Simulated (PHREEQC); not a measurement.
PHREEQC input (ion-association model, phreeqc.dat):

```
SOLUTION 1
  temp 25
  units mol/kgw
  pH 7 charge
  C(4) 0.19
  Na 0.19
  K 0.00018
END
```

Output (species under 1e-08 mol/kgw left out):

```
Initial solution 1.

-----------------------------Solution composition------------------------------

	Elements           Molality       Moles

	C(4)              1.900e-01   1.900e-01
	K                 1.800e-04   1.800e-04
	Na                1.900e-01   1.900e-01

----------------------------Description of solution----------------------------

                                       pH  =   7.939      Charge balance
                                       pe  =   4.000
    Specific Conductance (µS/cm,  25°C)  = 13425
                        Density (g/cm³)  =   1.00850
                               Volume (L)  =   1.00735
                        Activity of water  =   0.994
                 Ionic strength (mol/kgw)  =   1.806e-01
                       Mass of water (kg)  =   1.000e+00
                 Total alkalinity (eq/kg)  =   1.902e-01
                       Total CO2 (mol/kg)  =   1.900e-01
                       Temperature (°C)  =  25.00
                  Electrical balance (eq)  =  -2.841e-14
 Percent error, 100*(Cat-|An|)/(Cat+|An|)  =  -0.00
                               Iterations  =   6
                                  Total H  = 1.111957e+02
                                  Total O  = 5.607295e+01

----------------------------Distribution of species----------------------------

                                               Log       Log       Log    mole V
   Species          Molality    Activity  Molality  Activity     Gamma  cm³/mol

   OH-             1.223e-06   8.745e-07    -5.913    -6.058    -0.146     -3.54
   H+              1.435e-08   1.150e-08    -7.843    -7.939    -0.096      0.00
   H2O             5.551e+01   9.937e-01     1.744    -0.003     0.000     18.07
C(4)          1.900e-01
   HCO3-           1.738e-01   1.308e-01    -0.760    -0.884    -0.124     25.47
   NaHCO3          9.491e-03   9.894e-03    -2.023    -2.005     0.018      1.80
   CO2             3.264e-03   3.403e-03    -2.486    -2.468     0.018     34.43
   NaCO3-          1.779e-03   1.336e-03    -2.750    -2.874    -0.124      0.19
   CO3-2           1.664e-03   5.332e-04    -2.779    -3.273    -0.494     -3.70
   (CO2)2          2.039e-07   2.125e-07    -6.691    -6.673     0.018     68.87
K             1.800e-04
   K+              1.800e-04   1.295e-04    -3.745    -3.888    -0.143      9.33
Na            1.900e-01
   Na+             1.787e-01   1.346e-01    -0.748    -0.871    -0.123     -0.96
   NaHCO3          9.491e-03   9.894e-03    -2.023    -2.005     0.018      1.80
   NaCO3-          1.779e-03   1.336e-03    -2.750    -2.874    -0.124      0.19

------------------------------Saturation indices-------------------------------

  Phase               SI** log IAP   log K(298 K,   1 atm)

  CO2(g)           -1.00     -2.47   -1.47  CO2
  H2(g)           -23.93    -27.03   -3.10  H2
  H2O(g)           -1.51     -0.00    1.50  H2O
  O2(g)           -35.44    -38.33   -2.89  O2

**For a gas, SI = log10(fugacity). Fugacity = pressure * phi / 1 atm.
  For ideal gases, phi = 1.
```

This is a speciation only: nothing precipitates in the calculation. Species that the database lacks are ignored. Rows of some solids may be left out of the saturation table. The pe isn't typed and stays at its default of 4, so the indices of metals, sulfur and redox gases mean little.
